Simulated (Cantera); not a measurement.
What does this Cantera script print?

```python
import numpy as np
import cantera as ct

gas_names = """
    O2 F2
""".split()
cond_names = """
    Sr(L) SrF2(s) SrO(s)
""".split()


def load(file, names, dense=False):
    # The tables refer to 1 bar. Condensed volumes are neglected.
    table = {s.name: s for s in ct.Species.list_from_file(file)}
    out = []
    for n in names:
        d = dict(table[n].input_data)
        d["thermo"] = dict(d["thermo"], **{"reference-pressure": 1e5})
        if dense:
            d["equation-of-state"] = {"model": "constant-volume", "density": "1e6 g/cm^3"}
        out.append(ct.Species.from_dict(d))
    return out


species = {s.name: s for s in load("nasa_gas.yaml", gas_names) + load("nasa_condensed.yaml", cond_names)}
T = 1625
g = {n: (s.thermo.h(T) - T * s.thermo.s(T)) / (ct.gas_constant * T * np.log(10)) for n, s in species.items()}
valid = cond_names  # the entries whose range holds T


def stable(la, lb):
    # potentials (over RT ln 10) of the two non-metals from log10 p(O2) and log10 p(F2) in bar
    mu = {}
    mu["O"] = (g["O2"] + la) / 2
    mu["F"] = (g["F2"] + lb) / 2
    cost = {}
    for n in valid:
        c = species[n].composition
        cost[n] = (g[n] - sum(c.get(e, 0) * m for e, m in mu.items())) / c["Sr"]
    return min(cost, key=cost.get)


results = []
for lb in [0, -1.7, -3.4, -5.1, -6.8, -8.5, -10.2, -11.9, -13.6, -15.3, -17]:
    row = [stable(la, lb) for la in [-16, -15.3, -14.5, -13.8, -13.1, -12.4, -11.6, -10.9, -10.2, -9.5, -8.7, -8, -7.3, -6.5, -5.8, -5.1, -4.4, -3.6, -2.9, -2.2, -1.5, -0.7, 0]]
    results.append(row)
    print(f"{lb:6.1f}  " + " ".join(f"{valid.index(n):x}" for n in row))
print("key: " + ", ".join(f"{i:x} {n}" for i, n in enumerate(valid)))
```

It prints:

```
   0.0  1 1 1 1 1 1 1 1 1 1 1 1 1 1 1 1 1 1 1 1 1 1 1
  -1.7  1 1 1 1 1 1 1 1 1 1 1 1 1 1 1 1 1 1 1 1 1 1 1
  -3.4  1 1 1 1 1 1 1 1 1 1 1 1 1 1 1 1 1 1 1 1 1 1 1
  -5.1  1 1 1 1 1 1 1 1 1 1 1 1 1 1 1 1 1 1 1 1 1 1 1
  -6.8  1 1 1 1 1 1 1 1 1 1 1 1 1 1 1 1 1 1 1 1 1 1 1
  -8.5  1 1 1 1 1 1 1 1 1 1 1 1 1 1 1 1 1 1 1 1 1 1 1
 -10.2  1 1 1 1 1 1 1 1 1 1 1 1 1 1 1 1 1 1 1 1 1 1 1
 -11.9  1 1 1 1 1 1 1 1 1 1 1 1 1 1 1 1 1 1 1 1 1 1 1
 -13.6  1 1 1 1 1 1 1 1 1 1 1 1 1 1 1 1 1 1 1 1 1 1 1
 -15.3  1 1 1 1 1 1 1 1 1 1 1 1 1 1 1 1 1 1 1 1 1 1 1
 -17.0  1 1 1 1 1 1 1 1 1 1 1 1 1 1 1 1 1 1 1 1 1 1 2
key: 0 Sr(L), 1 SrF2(s), 2 SrO(s)
```

Source: NASA polynomial tables (part measured, part estimated), evaluated in Cantera. Not in the tables: the peroxide, oxide halides.
